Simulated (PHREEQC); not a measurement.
Part of a PHREEQC output (ion-association model, phreeqc.dat) (species under 1e-09 mol/kgw left out):

```
Initial solution 1.

-----------------------------Solution composition------------------------------

	Elements           Molality       Moles

	C(4)              2.800e-02   2.800e-02
	Cl                1.070e-02   1.070e-02
	K                 6.700e-03   6.700e-03
	Mg                2.000e-03   2.000e-03
	Na                2.800e-02   2.800e-02

----------------------------Description of solution----------------------------

                                       pH  =   8.129      Charge balance
                                       pe  =   4.000
    Specific Conductance (µS/cm,  20°C)  = 3183
                        Density (g/cm³)  =   1.00039
                               Volume (L)  =   1.00264
                        Activity of water  =   0.999
                 Ionic strength (mol/kgw)  =   3.980e-02
                       Mass of water (kg)  =   1.000e+00
                 Total alkalinity (eq/kg)  =   2.800e-02
                       Total CO2 (mol/kg)  =   2.800e-02
                       Temperature (°C)  =  20.00
                  Electrical balance (eq)  =   5.376e-17
 Percent error, 100*(Cat-|An|)/(Cat+|An|)  =   0.00
                               Iterations  =   8
                                  Total H  = 1.110396e+02
                                  Total O  = 5.558982e+01

----------------------------Distribution of species----------------------------

                                               Log       Log       Log    mole V
   Species          Molality    Activity  Molality  Activity     Gamma  cm³/mol

   OH-             1.111e-06   9.194e-07    -5.954    -6.036    -0.082     -4.14
   H+              8.608e-09   7.436e-09    -8.065    -8.129    -0.064      0.00
   H2O             5.551e+01   9.987e-01     1.744    -0.001     0.000     18.05
C(4)          2.800e-02
   HCO3-           2.664e-02   2.244e-02    -1.574    -1.649    -0.075     24.52
   CO2             3.989e-04   4.025e-04    -3.399    -3.395     0.004     34.19
   NaHCO3          2.984e-04   3.012e-04    -3.525    -3.521     0.004      1.80
   MgHCO3+         2.616e-04   2.176e-04    -3.582    -3.662    -0.080      5.44
   CO3-2           2.526e-04   1.271e-04    -3.598    -3.896    -0.298     -5.10
   MgCO3           9.407e-05   9.493e-05    -4.027    -4.023     0.004    -17.08
   NaCO3-          5.083e-05   4.246e-05    -4.294    -4.372    -0.078     -1.21
   (CO2)2          2.487e-09   2.509e-09    -8.604    -8.600     0.004     68.37
Cl            1.070e-02
   Cl-             1.070e-02   8.882e-03    -1.971    -2.051    -0.081     18.06
K             6.700e-03
   K+              6.700e-03   5.553e-03    -2.174    -2.255    -0.082      8.97
Mg            2.000e-03
   Mg+2            1.644e-03   8.453e-04    -2.784    -3.073    -0.289    -21.20
   MgHCO3+         2.616e-04   2.176e-04    -3.582    -3.662    -0.080      5.44
   MgCO3           9.407e-05   9.493e-05    -4.027    -4.023     0.004    -17.08
   MgOH+           3.065e-07   2.604e-07    -6.514    -6.584    -0.071     (0)
Na            2.800e-02
   Na+             2.765e-02   2.319e-02    -1.558    -1.635    -0.076     -1.52
   NaHCO3          2.984e-04   3.012e-04    -3.525    -3.521     0.004      1.80
   NaCO3-          5.083e-05   4.246e-05    -4.294    -4.372    -0.078     -1.21

------------------------------Saturation indices-------------------------------

  Phase               SI** log IAP   log K(293 K,   1 atm)

  CO2(g)           -1.99     -3.40   -1.41  CO2
  H2(g)           -24.30    -27.39   -3.09  H2
  H2O(g)           -1.63     -0.00    1.63  H2O
  Halite           -5.25     -3.69    1.57  NaCl
  O2(g)           -36.40    -39.25   -2.85  O2
  Sylvite          -5.18     -4.31    0.87  KCl

**For a gas, SI = log10(fugacity). Fugacity = pressure * phi / 1 atm.
  For ideal gases, phi = 1.
```

Task: What share of the Na does its main species hold, and what mean charge does dissolved Na carry?

Result: Na+ holds 99 % of the Na; over all its species the charge per Na is 0.99.

This is a speciation only: nothing precipitates in the calculation. Complexes and solids missing from the database can't appear. Rows of some solids may be left out of the saturation table. The pe isn't typed and stays at its default of 4, so the indices of metals, sulfur and redox gases mean little.
